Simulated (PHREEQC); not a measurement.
# Brackish or sea water (model solution)

Synthetic water in mg/kgw, 50 °C, pH 7.03:

```json
[
 {"constituent": "Na", "mg/kgw": "3800"},
 {"constituent": "K", "mg/kgw": "20.4"},
 {"constituent": "Ca", "mg/kgw": "53.7"},
 {"constituent": "Mg", "mg/kgw": "299"},
 {"constituent": "Cl", "mg/kgw": "6370"},
 {"constituent": "S(6) as SO4", "mg/kgw": "276"},
 {"constituent": "Alkalinity as HCO3", "mg/kgw": "55.5"},
 {"constituent": "Si as SiO2", "mg/kgw": "56.6"},
 {"constituent": "Ba", "mg/kgw": "2.75"}
]
```

Valence states are taken as typed.

All values are PHREEQC results (Pitzer model, pitzer.dat), not measurements.

| Property | Value |
|---|---|
| ionic strength | 0.206 mol/kgw |
| activity of water | 0.994 |
| specific conductance | 29800 µS/cm |
| density | 0.996 g/cm³ |
| osmotic coefficient | 0.912 |
| charge-balance error | 1.8 % |

```
species  molality  activity   log γ
-------  --------  --------  ------
Cl-         0.180     0.127  -0.149
Na+         0.165     0.122  -0.130
Mg+2       0.0123   0.00358  -0.536
SO4-2     0.00287  0.000544  -0.723
Ca+2      0.00134  0.000367  -0.563
H4SiO4   0.000937  0.000957   0.009
HCO3-    0.000894  0.000672  -0.124
```

No solid was allowed to form. Examples of supersaturated solids here: Barite. Others may be too. Species that the database lacks are ignored. Constants without temperature data keep their 25 °C values here.
